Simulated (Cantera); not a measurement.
An adiabatic, constant-volume homogeneous reactor starts with 4.16 % C2H4, 20.1 % O2, 75.7 % N2, at 1025 K and 49000 Pa.

Cantera simulation using GRI-Mech 3.0 (53 species, 325 reactions); the numbers are that mechanism's predictions, not measurements. GRI-Mech 3.0 was tuned for natural gas; its chemistry of ethylene as a main component is partial and can be far from experiment.

One state of this run: T (K) = 2563; P (bar) = 1.24; x C2H4 = <1e-12; x O2 = 0.0706; x OH = 0.0109; x CH4 = <1e-12; x CO2 = 0.0700. x: mole fraction; the columns are a selection and need not sum to one.

**Question.** Which value of t (s) does it belong to?
(A) 0.973
(B) 2.00e-6
(C) 0.0368
(D) 1.03e-5

**Answer.** A, 0.973
